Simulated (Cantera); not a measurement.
A Cantera script and what it prints.

```python
import numpy as np
import cantera as ct

gas_names = """
    C CF CF2 CF3 CF4 CH CHF3 CH2 CH2F2 CH3 CH3F CH4 C2 C2F2 C2F4 C2H C2HF C2H2,acetylene C2H2,vinylidene
    C2H3,vinyl C2H4 C2H5 C2H6 C3 C3H3,propargyl C3H4,allene C3H4,propyne C3H4,cyclo- C3H5,allyl
    C3H6,propylene C3H6,cyclo- C3H7,n-propyl C3H7,i-propyl C3H8 C4 C4H2 C4H4,1,3-cyclo- C4H6,butadiene
    C4H6,2-butyne C4H6,cyclo- C4H8,1-butene C4H8,cis2-buten C4H8,tr2-butene C4H8,isobutene C4H8,cyclo-
    C4H9,n-butyl C4H9,i-butyl C4H9,s-butyl C4H9,t-butyl C4H10,isobutane C4H10,n-butane C5 C5H6,1,3cyclo-
    C5H8,cyclo- C5H10,1-pentene C5H10,cyclo- C5H11,pentyl C5H11,t-pentyl C5H12,n-pentane C5H12,i-pentane
    CH3C(CH3)2CH3 C6H2 C6H5,phenyl C6H6 C6H10,cyclo- C6H12,1-hexene C6H12,cyclo- C6H13,n-hexyl
    C7H7,benzyl C7H8 C7H14,1-heptene C7H15,n-heptyl C7H16,n-heptane C8H8,styrene C8H10,ethylbenz
    C8H16,1-octene C8H17,n-octyl C8H18,isooctane C8H18,n-octane C9H19,n-nonyl C10H8,naphthale
    C10H21,n-decyl C12H9,o-bipheny C12H10,bipheny F F2 H HF H2 H2F2 H3F3 H4F4 H5F5 H6F6 H7F7
""".split()
cond_names = """
    C(gr) C6H6(L) C7H8(L) C8H18(L),n-octa
""".split()


def load(file, names, dense=False):
    # The tables refer to 1 bar. Condensed volumes are neglected.
    table = {s.name: s for s in ct.Species.list_from_file(file)}
    out = []
    for n in names:
        d = dict(table[n].input_data)
        d["thermo"] = dict(d["thermo"], **{"reference-pressure": 1e5})
        if dense:
            d["equation-of-state"] = {"model": "constant-volume", "density": "1e6 g/cm^3"}
        out.append(ct.Species.from_dict(d))
    return out


gas = ct.Solution(thermo="ideal-gas", species=load("nasa_gas.yaml", gas_names))
cond = {s.name: ct.Solution(thermo="fixed-stoichiometry", species=[s], name=s.name)
        for s in load("nasa_condensed.yaml", cond_names, dense=True)}
atoms = {
    'CHF3': {'C': 1, 'H': 1, 'F': 3},
    'CH4': {'C': 1, 'H': 4},
    'H2': {'H': 2},
}
top_T = {'C(gr)': 4500}  # K; cautious upper limits of use, not melting points


def equilibrate(T, P, feed):
    n = {}
    for name, mol in feed.items():
        for a, k in atoms[name].items():
            n[a] = n.get(a, 0.0) + k * mol
    gas.TPX = T, P, n
    mass = sum(n.values()) * gas.mean_molecular_weight
    gas.equilibrate("TP")
    valid = [c for c in cond.values() if c.min_temp <= T <= top_T.get(c.name, c.max_temp)]
    mix = ct.Mixture([(gas, mass / gas.mean_molecular_weight)] + [(c, 0.0) for c in valid])
    mix.T, mix.P = T, P
    mix.equilibrate("TP", solver="vcs", rtol=1e-11, max_steps=5000)
    return mix


results = []
T = 2500  # K
P = 4800  # Pa
for m in [0.51, 0.68, 0.91, 1.2, 1.6, 2.1, 2.9, 3.8, 5.1, 6.8, 9.1, 12, 16]:
    feed = {'CHF3': 1, 'CH4': 0.067, 'H2': m}  # mol
    mix = equilibrate(T, P, feed)
    results.append((T, P, feed, dict(zip(mix.species_names, mix.species_moles))))
    x = sorted(zip(gas.X, gas.species_names), reverse=True)
    print(f"T = {T:g} K  P = {P:g} Pa  n(H2) = {m:g} mol  gas = {mix.phase_moles(0):.4g} mol")
    print("   x: " + "  ".join(f"{s} {v:.3e}" for v, s in x if v > 1e-05))
    print("   condensed (mol): " + ("  ".join(f"{mix.phase(i).name} {mix.phase_moles(i):.4g}"
          for i in range(1, mix.n_phases) if mix.phase_moles(i) > 1e-12) or "none"))
```

Output:

```
T = 2500 K  P = 4800 Pa  n(H2) = 0.51 mol  gas = 2.794 mol
   x: HF 8.186e-01  F 1.092e-01  CF2 6.512e-02  CF 3.567e-03  CF4 2.279e-03  CF3 9.545e-04  H 2.062e-04  C3 1.036e-05
   condensed (mol): C(gr) 0.8659
T = 2500 K  P = 4800 Pa  n(H2) = 0.68 mol  gas = 2.918 mol
   x: HF 9.001e-01  F 6.991e-02  CF2 2.668e-02  CF 2.283e-03  CF4 3.825e-04  H 3.543e-04  CF3 2.503e-04  C3 1.036e-05
   condensed (mol): C(gr) 0.9805
T = 2500 K  P = 4800 Pa  n(H2) = 0.91 mol  gas = 3.065 mol
   x: HF 9.762e-01  H 1.137e-02  H2 9.811e-03  F 2.363e-03  C2H2,acetylene 1.061e-04  CF 7.717e-05  CF2 3.049e-05  C3 1.036e-05
   condensed (mol): C(gr) 1.066
T = 2500 K  P = 4800 Pa  n(H2) = 1.2 mol  gas = 3.391 mol
   x: HF 8.839e-01  H2 8.159e-02  H 3.278e-02  C2H2,acetylene 8.826e-04  F 7.420e-04  C2H 2.546e-05  CF 2.423e-05  C3 1.036e-05
   condensed (mol): C(gr) 1.061
T = 2500 K  P = 4800 Pa  n(H2) = 1.6 mol  gas = 3.825 mol
   x: HF 7.839e-01  H2 1.669e-01  H 4.688e-02  C2H2,acetylene 1.805e-03  F 4.601e-04  C2H 3.642e-05  CF 1.503e-05  C3 1.036e-05
   condensed (mol): C(gr) 1.053
T = 2500 K  P = 4800 Pa  n(H2) = 2.1 mol  gas = 4.36 mol
   x: HF 6.877e-01  H2 2.516e-01  H 5.756e-02  C2H2,acetylene 2.722e-03  F 3.287e-04  C2H 4.472e-05  C4H2 1.216e-05  CF 1.073e-05  C3 1.036e-05
   condensed (mol): C(gr) 1.042
T = 2500 K  P = 4800 Pa  n(H2) = 2.9 mol  gas = 5.212 mol
   x: HF 5.753e-01  H2 3.524e-01  H 6.812e-02  C2H2,acetylene 3.812e-03  F 2.324e-04  C2H 5.292e-05  C4H2 1.703e-05  C3 1.036e-05
   condensed (mol): C(gr) 1.026
T = 2500 K  P = 4800 Pa  n(H2) = 3.8 mol  gas = 6.168 mol
   x: HF 4.862e-01  H2 4.333e-01  H 7.554e-02  C2H2,acetylene 4.687e-03  F 1.771e-04  C2H 5.868e-05  C4H2 2.094e-05  C3 1.036e-05
   condensed (mol): C(gr) 1.008
T = 2500 K  P = 4800 Pa  n(H2) = 5.1 mol  gas = 7.545 mol
   x: H2 5.144e-01  HF 3.975e-01  H 8.231e-02  C2H2,acetylene 5.565e-03  F 1.329e-04  C2H 6.394e-05  C4H2 2.486e-05  C3 1.036e-05
   condensed (mol): C(gr) 0.9808
T = 2500 K  P = 4800 Pa  n(H2) = 6.8 mol  gas = 9.345 mol
   x: H2 5.848e-01  HF 3.209e-01  H 8.775e-02  C2H2,acetylene 6.326e-03  F 1.006e-04  C2H 6.817e-05  C4H2 2.826e-05  C3 1.036e-05
   condensed (mol): C(gr) 0.9458
T = 2500 K  P = 4800 Pa  n(H2) = 9.1 mol  gas = 11.78 mol
   x: H2 6.459e-01  HF 2.546e-01  H 9.223e-02  C2H2,acetylene 6.987e-03  F 7.597e-05  C2H 7.165e-05  C4H2 3.122e-05  C3 1.036e-05
   condensed (mol): C(gr) 0.8985
T = 2500 K  P = 4800 Pa  n(H2) = 12 mol  gas = 14.84 mol
   x: H2 6.946e-01  HF 2.020e-01  H 9.564e-02  C2H2,acetylene 7.514e-03  C2H 7.430e-05  F 5.813e-05  C4H2 3.357e-05  C3 1.036e-05
   condensed (mol): C(gr) 0.8387
T = 2500 K  P = 4800 Pa  n(H2) = 16 mol  gas = 19.07 mol
   x: H2 7.361e-01  HF 1.572e-01  H 9.846e-02  C2H2,acetylene 7.963e-03  C2H 7.649e-05  F 4.394e-05  C4H2 3.558e-05  C3 1.036e-05
   condensed (mol): C(gr) 0.7562
```

Equilibrium computed with Cantera from the NASA thermochemical tables; the gas is ideal and each condensed phase is pure. Gases not in the tables: C2F6 and larger saturated fluorocarbons.
